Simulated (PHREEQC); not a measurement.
**Brine: speciation**

Make-up at 20 °C: 2.8 mol KCl, 0.041 mol Na2SO4 and 0.17 mol NaCl per kg of water. Closed to the air; pH follows from the charge balance.

All values are PHREEQC results (Pitzer model, pitzer.dat), not measurements.

Q: Give the saturation index SI = log(IAP/K) of Arcanite (K2SO4), Glaserite (NaK3(SO4)2), Halite (NaCl), Thenardite (Na2SO4), Mirabilite (Na2SO4:10H2O), before anything precipitates. Which could form?

A: Arcanite -0.62; Glaserite -2.23; Halite -2.12; Thenardite -4.24; Mirabilite -3.50. All of them are undersaturated.
